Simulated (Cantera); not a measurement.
Cantera run, input and output.

```python
import numpy as np
import cantera as ct

gas = ct.Solution("gri30.yaml")


def delay(T, t_max=10):
    gas.TPX = T, 1600000, {'CH4': 1, 'O2': 3.7, 'N2': 13.9}
    reactor = ct.IdealGasReactor(gas, clone=False)
    net = ct.ReactorNet([reactor])
    net.rtol, net.atol = 1e-8, 1e-16
    while net.time < t_max:
        t_old, T_old = net.time, reactor.T
        net.step()
        if reactor.T > T + 400:  # ignition: a rise of 400 K
            return t_old + (T + 400 - T_old) / (reactor.T - T_old) * (net.time - t_old)
    return np.nan


taus = []
for T in [1125, 1200, 1275, 1350, 1425]:
    taus.append(delay(T))
    print(f"T0 = {T:6g} K   tau = {taus[-1]:.4e} s")

# d ln(tau) / d ln(k), from doubling and halving each rate constant
T, sens = 1275, []
for i in range(gas.n_reactions):
    gas.set_multiplier(2.0, i)
    up = delay(T)
    gas.set_multiplier(0.5, i)
    down = delay(T)
    gas.set_multiplier(1.0, i)
    sens.append((np.log(up / down) / np.log(4.0), gas.reaction(i).equation))
sens.sort(key=lambda x: -abs(x[0]))
print(f"sensitivities at {T} K")
for s, eq in sens[:10]:
    print(f"{s:8.3f}  {eq}")
```

Output:

```
T0 =   1125 K   tau = 5.8217e-03 s
T0 =   1200 K   tau = 2.1546e-03 s
T0 =   1275 K   tau = 8.8728e-04 s
T0 =   1350 K   tau = 3.9529e-04 s
T0 =   1425 K   tau = 1.8764e-04 s
sensitivities at 1275 K
   0.548  2 CH3 (+M) <=> C2H6 (+M)
  -0.491  CH3 + HO2 <=> CH3O + OH
  -0.381  CH3 + O2 <=> CH3O + O
  -0.281  CH2O + O2 <=> HCO + HO2
  -0.250  CH3 + O2 <=> CH2O + OH
   0.191  CH4 + H <=> CH3 + H2
  -0.166  H + O2 <=> O + OH
   0.158  2 HO2 <=> H2O2 + O2
   0.124  CH4 + OH <=> CH3 + H2O
  -0.111  CH2O + OH <=> H2O + HCO
```

Computed with Cantera and GRI-Mech 3.0 (53 species, 325 reactions). The pressure lies above the range GRI-Mech 3.0 was tuned for (to about 10 atm).
